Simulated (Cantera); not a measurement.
A Cantera script and what it prints.

```python
import numpy as np
import cantera as ct

gas_names = """
    C CCL CCLF3 CCL2 CCL2F2 CCL3 CCL3F CCL4 CF CF2 CF3 CF4 CH CHCL CHCLF2 CHCL2F CHCL3 CHF3 CH2 CH2CLF
    CH2CL2 CH2F2 CH3 CH3CL CH3F CH4 C2 C2CL2 C2CL4 C2CL6 C2F2 C2F4 C2H C2HCL C2HF C2H2,acetylene
    C2H2,vinylidene C2H3,vinyl C2H4 C2H5 C2H6 C3 C3H3,propargyl C3H4,allene C3H4,propyne C3H4,cyclo-
    C3H5,allyl C3H6,propylene C3H6,cyclo- C3H7,n-propyl C3H7,i-propyl C3H8 C4 C4H2 C4H4,1,3-cyclo-
    C4H6,butadiene C4H6,2-butyne C4H6,cyclo- C4H8,1-butene C4H8,cis2-buten C4H8,tr2-butene
    C4H8,isobutene C4H8,cyclo- C4H9,n-butyl C4H9,i-butyl C4H9,s-butyl C4H9,t-butyl C4H10,isobutane
    C4H10,n-butane C5 C5H6,1,3cyclo- C5H8,cyclo- C5H10,1-pentene C5H10,cyclo- C5H11,pentyl
    C5H11,t-pentyl C5H12,n-pentane C5H12,i-pentane CH3C(CH3)2CH3 C6H2 C6H5,phenyl C6H6 C6H10,cyclo-
    C6H12,1-hexene C6H12,cyclo- C6H13,n-hexyl C7H7,benzyl C7H8 C7H14,1-heptene C7H15,n-heptyl
    C7H16,n-heptane C8H8,styrene C8H10,ethylbenz C8H16,1-octene C8H17,n-octyl C8H18,isooctane
    C8H18,n-octane C9H19,n-nonyl C10H8,naphthale C10H21,n-decyl C12H9,o-bipheny C12H10,bipheny CL CLF
    CLF3 CL2 F F2 H HCL HF H2 H2F2 H3F3 H4F4 H5F5 H6F6 H7F7 Si SiC SiC2 SiC4H12 SiCL SiCL2 SiCL3 SiCL4
    SiF SiF2 SiF3 SiF4 SiH SiHCL3 SiHF3 SiH2 SiH2CL2 SiH2F2 SiH3 SiH3CL SiH3F SiH4 Si2 Si2C Si3
""".split()
cond_names = """
    C(gr) C6H6(L) C7H8(L) C8H18(L),n-octa Si(cr) Si(L) SiC(b)
""".split()


def load(file, names, dense=False):
    # The tables refer to 1 bar. Condensed volumes are neglected.
    table = {s.name: s for s in ct.Species.list_from_file(file)}
    out = []
    for n in names:
        d = dict(table[n].input_data)
        d["thermo"] = dict(d["thermo"], **{"reference-pressure": 1e5})
        if dense:
            d["equation-of-state"] = {"model": "constant-volume", "density": "1e6 g/cm^3"}
        out.append(ct.Species.from_dict(d))
    return out


gas = ct.Solution(thermo="ideal-gas", species=load("nasa_gas.yaml", gas_names))
cond = {s.name: ct.Solution(thermo="fixed-stoichiometry", species=[s], name=s.name)
        for s in load("nasa_condensed.yaml", cond_names, dense=True)}
atoms = {
    'SiF4': {'Si': 1, 'F': 4},
    'C2H2': {'C': 2, 'H': 2},
    'H2': {'H': 2},
    'HCl': {'H': 1, 'CL': 1},
}
top_T = {'C(gr)': 4500, 'SiC(b)': 3050}  # K; cautious upper limits of use, not melting points


def equilibrate(T, P, feed):
    n = {}
    for name, mol in feed.items():
        for a, k in atoms[name].items():
            n[a] = n.get(a, 0.0) + k * mol
    gas.TPX = T, P, n
    mass = sum(n.values()) * gas.mean_molecular_weight
    gas.equilibrate("TP")
    valid = [c for c in cond.values() if c.min_temp <= T <= top_T.get(c.name, c.max_temp)]
    mix = ct.Mixture([(gas, mass / gas.mean_molecular_weight)] + [(c, 0.0) for c in valid])
    mix.T, mix.P = T, P
    mix.equilibrate("TP", solver="vcs", rtol=1e-11, max_steps=5000)
    return mix


results = []
P = 1100  # Pa
for T in [1748, 1798, 1848, 1898, 1948, 1998, 2048, 2098, 2148, 2198, 2248, 2298]:
    for m in [1.5, 2.7, 4.9, 8.9, 16, 29, 53, 97, 180, 320, 580, 1000, 1900]:
        feed = {'SiF4': 1, 'C2H2': 0.2, 'H2': m, 'HCl': 0.44}  # mol
        mix = equilibrate(T, P, feed)
        results.append((T, P, feed, dict(zip(mix.species_names, mix.species_moles))))

for T, P, feed, n in results:
    print(f"{T:7g} {feed['H2']:10.4g}  " + (" + ".join(c for c in cond_names if n.get(c, 0) > 1e-12) or "gas only"))
```

Result:

```
   1748        1.5  C(gr)
   1748        2.7  C(gr)
   1748        4.9  C(gr)
   1748        8.9  C(gr)
   1748         16  C(gr) + SiC(b)
   1748         29  C(gr) + SiC(b)
   1748         53  C(gr) + SiC(b)
   1748         97  SiC(b)
   1748        180  SiC(b)
   1748        320  SiC(b)
   1748        580  SiC(b)
   1748       1000  SiC(b)
   1748       1900  SiC(b)
   1798        1.5  C(gr)
   1798        2.7  C(gr)
   1798        4.9  C(gr)
   1798        8.9  C(gr)
   1798         16  C(gr) + SiC(b)
   1798         29  C(gr) + SiC(b)
   1798         53  C(gr) + SiC(b)
   1798         97  SiC(b)
   1798        180  SiC(b)
   1798        320  SiC(b)
   1798        580  SiC(b)
   1798       1000  SiC(b)
   1798       1900  SiC(b)
   1848        1.5  C(gr)
   1848        2.7  C(gr)
   1848        4.9  C(gr)
   1848        8.9  C(gr)
   1848         16  C(gr) + SiC(b)
   1848         29  C(gr) + SiC(b)
   1848         53  C(gr) + SiC(b)
   1848         97  SiC(b)
   1848        180  SiC(b)
   1848        320  SiC(b)
   1848        580  SiC(b)
   1848       1000  SiC(b)
   1848       1900  SiC(b)
   1898        1.5  C(gr)
   1898        2.7  C(gr)
   1898        4.9  C(gr)
   1898        8.9  C(gr)
   1898         16  C(gr) + SiC(b)
   1898         29  C(gr) + SiC(b)
   1898         53  C(gr) + SiC(b)
   1898         97  SiC(b)
   1898        180  SiC(b)
   1898        320  SiC(b)
   1898        580  SiC(b)
   1898       1000  SiC(b)
   1898       1900  SiC(b)
   1948        1.5  C(gr)
   1948        2.7  C(gr)
   1948        4.9  C(gr)
   1948        8.9  C(gr)
   1948         16  C(gr)
   1948         29  C(gr) + SiC(b)
   1948         53  C(gr) + SiC(b)
   1948         97  SiC(b)
   1948        180  SiC(b)
   1948        320  SiC(b)
   1948        580  SiC(b)
   1948       1000  SiC(b)
   1948       1900  SiC(b)
   1998        1.5  C(gr)
   1998        2.7  C(gr)
   1998        4.9  C(gr)
   1998        8.9  C(gr)
   1998         16  C(gr)
   1998         29  C(gr) + SiC(b)
   1998         53  C(gr) + SiC(b)
   1998         97  SiC(b)
   1998        180  SiC(b)
   1998        320  SiC(b)
   1998        580  SiC(b)
   1998       1000  SiC(b)
   1998       1900  gas only
   2048        1.5  C(gr)
   2048        2.7  C(gr)
   2048        4.9  C(gr)
   2048        8.9  C(gr)
   2048         16  C(gr)
   2048         29  C(gr) + SiC(b)
   2048         53  C(gr) + SiC(b)
   2048         97  SiC(b)
   2048        180  SiC(b)
   2048        320  SiC(b)
   2048        580  SiC(b)
   2048       1000  gas only
   2048       1900  gas only
   2098        1.5  C(gr)
   2098        2.7  C(gr)
   2098        4.9  C(gr)
   2098        8.9  C(gr)
   2098         16  C(gr)
   2098         29  C(gr) + SiC(b)
   2098         53  C(gr) + SiC(b)
   2098         97  SiC(b)
   2098        180  SiC(b)
   2098        320  SiC(b)
   2098        580  gas only
   2098       1000  gas only
   2098       1900  gas only
   2148        1.5  C(gr)
   2148        2.7  C(gr)
   2148        4.9  C(gr)
   2148        8.9  C(gr)
   2148         16  C(gr)
   2148         29  C(gr) + SiC(b)
   2148         53  C(gr) + SiC(b)
   2148         97  SiC(b)
   2148        180  gas only
   2148        320  gas only
   2148        580  gas only
   2148       1000  gas only
   2148       1900  gas only
   2198        1.5  C(gr)
   2198        2.7  C(gr)
   2198        4.9  C(gr)
   2198        8.9  C(gr)
   2198         16  C(gr)
   2198         29  C(gr)
   2198         53  C(gr)
   2198         97  gas only
   2198        180  gas only
   2198        320  gas only
   2198        580  gas only
   2198       1000  gas only
   2198       1900  gas only
   2248        1.5  C(gr)
   2248        2.7  C(gr)
   2248        4.9  C(gr)
   2248        8.9  C(gr)
   2248         16  C(gr)
   2248         29  C(gr)
   2248         53  gas only
   2248         97  gas only
   2248        180  gas only
   2248        320  gas only
   2248        580  gas only
   2248       1000  gas only
   2248       1900  gas only
   2298        1.5  C(gr)
   2298        2.7  C(gr)
   2298        4.9  C(gr)
   2298        8.9  C(gr)
   2298         16  C(gr)
   2298         29  C(gr)
   2298         53  gas only
   2298         97  gas only
   2298        180  gas only
   2298        320  gas only
   2298        580  gas only
   2298       1000  gas only
   2298       1900  gas only
```

Equilibrium computed with Cantera from the NASA thermochemical tables; the gas is ideal and each condensed phase is pure. The tables' values for SiCl3, SiF2, SiF3 are old estimates.
